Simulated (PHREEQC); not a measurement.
Consider water at 25 °C with 0.0013 mol SrCl2, 0.032 mol Na2SO4 and 0.0051 mol KCl per kg of water. Closed to the air; pH follows from the charge balance.

The numbers come from PHREEQC with the Pitzer model, pitzer.dat.

Precipitation was switched off in this run.

Task: Estimate the specific conductance, osmotic coefficient.

Result: specific conductance 7110 µS/cm; osmotic coefficient 0.849.

Saturation is exceeded, for instance for Celestite; the values hold only as long as no solid forms.
